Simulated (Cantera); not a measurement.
Cantera run, input and output.

```python
import numpy as np
import cantera as ct

gas = ct.Solution("gri30.yaml")
gas.TPX = 723, 190000, {'C2H4': 1, 'O2': 1.76, 'N2': 6.64}
inlet = ct.Reservoir(gas, clone=True)
gas.equilibrate("HP")  # start burning
reactor = ct.IdealGasConstPressureReactor(gas, energy="on", clone=False)
exhaust = ct.Reservoir(gas, clone=True)
tau = [0.028, 0.013, 0.0056, 0.0025, 0.0011, 0.00049, 0.00022, 9.7e-05, 4.3e-05, 1.9e-05, 8.5e-06][0]
for a, b in ((inlet, reactor), (reactor, exhaust)):
    ct.MassFlowController(a, b, mdot=lambda t: reactor.mass / tau)
net = ct.ReactorNet([reactor])
show = ['C2H4', 'O2', 'N2O', 'HO2', 'CO']

rows = []
print(f"{'tau/s':>10s}{'T/K':>9s}" + "".join(f"{s:>11s}" for s in show))
for tau in [0.028, 0.013, 0.0056, 0.0025, 0.0011, 0.00049, 0.00022, 9.7e-05, 4.3e-05, 1.9e-05, 8.5e-06]:
    net.initial_time = 0.0
    net.advance(30 * tau)
    before = gas.X
    net.advance(40 * tau)
    drift = np.max(np.abs(gas.X - before) / (gas.X + 1e-9))
    rows.append([gas.T, *gas[show].X, drift])
    print(f"{tau:10.3e}{gas.T:9.1f}" + "".join(f"{x:11.3e}" for x in gas[show].X))
```

Output:

```
     tau/s      T/K       C2H4         O2        N2O        HO2         CO
 2.800e-02   2358.6  2.700e-06  5.710e-05  2.305e-08  2.293e-08  1.519e-01
 1.300e-02   2352.5  5.085e-06  9.699e-05  3.408e-08  3.737e-08  1.516e-01
 5.600e-03   2343.9  1.002e-05  1.757e-04  5.273e-08  6.655e-08  1.511e-01
 2.500e-03   2333.7  1.928e-05  3.145e-04  7.982e-08  1.182e-07  1.505e-01
 1.100e-03   2322.0  3.855e-05  5.822e-04  1.206e-07  2.178e-07  1.495e-01
 4.900e-04   2308.7  7.932e-05  1.103e-03  1.738e-07  4.178e-07  1.480e-01
 2.200e-04   2291.1  1.690e-04  2.147e-03  2.202e-07  8.601e-07  1.457e-01
 9.700e-05   2260.9  3.834e-04  4.362e-03  2.140e-07  2.015e-06  1.425e-01
 4.300e-05   2201.9  9.390e-04  9.190e-03  1.367e-07  5.679e-06  1.386e-01
 1.900e-05   2055.2  3.120e-03  2.261e-02  4.745e-08  2.625e-05  1.318e-01
 8.500e-06    723.0  1.064e-01  1.872e-01 -9.416e-22 -2.284e-16 -3.399e-15
```

Detailed kinetics in Cantera: GRI-Mech 3.0 (53 species, 325 reactions). GRI-Mech 3.0 was tuned for natural gas; its chemistry of ethylene as a main component is partial and can be far from experiment.
